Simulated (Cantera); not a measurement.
A freely propagating, adiabatic, planar premixed flame of C2H4 : O2 : N2 = 1 : 2.14 : 8.06 (molar parts), equivalence ratio 1.4, unburnt at 575 K and 13300 Pa; multicomponent transport, grid criteria slope 0.08 and curve 0.16, no radiation.

Model: GRI-Mech 3.0 (53 species, 325 reactions), integrated in Cantera. GRI-Mech 3.0 was tuned for natural gas; its chemistry of ethylene as a main component is partial and can be far from experiment. Burning velocities carry a grid error of a few per cent, more on coarse grids.

Task: Predict: laminar burning velocity; thermal thickness; peak x(CH2O); peak x(CH2).

Result: 
```
Quantity                    Result
------------------------  --------
laminar burning velocity  277 cm/s
thermal thickness          1.65 mm
peak x(CH2O)               0.00216
peak x(CH2)               0.000199
```
